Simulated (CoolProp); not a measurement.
The fluid at 315.93 K and 0.0119 MPa is compressed adiabatically to 0.0682 MPa with isentropic efficiency 1. The same conditions are run with several fluids, on thermodynamics alone (safety and materials aside).

Computed with CoolProp (reference Helmholtz-energy equation of state of each fluid (ethanol: Schroeder 2014; tetrahydrofuran: Fiedler 2023; R1336mzz(E): Akasaka 2023; ethane: Bücker 2006; R1234ze(E): Thol 2016)).

Question: Rank ethanol, tetrahydrofuran, R1336mzz(E), ethane, R1234ze(E) by work (kJ/kg), highest first.

Answer: ethane (173), ethanol (109), tetrahydrofuran (68.7), R1234ze(E) (42.9), R1336mzz(E) (29.3)

| fluid | final temperature (K) | final density (kg/m³) |
|---|---|---|
| ethanol | 386.3 | 0.991 |
| tetrahydrofuran | 371.9 | 1.61 |
| R1336mzz(E) | 351.2 | 3.89 |
| ethane | 402.7 | 0.614 |
| R1234ze(E) | 362.4 | 2.60 |
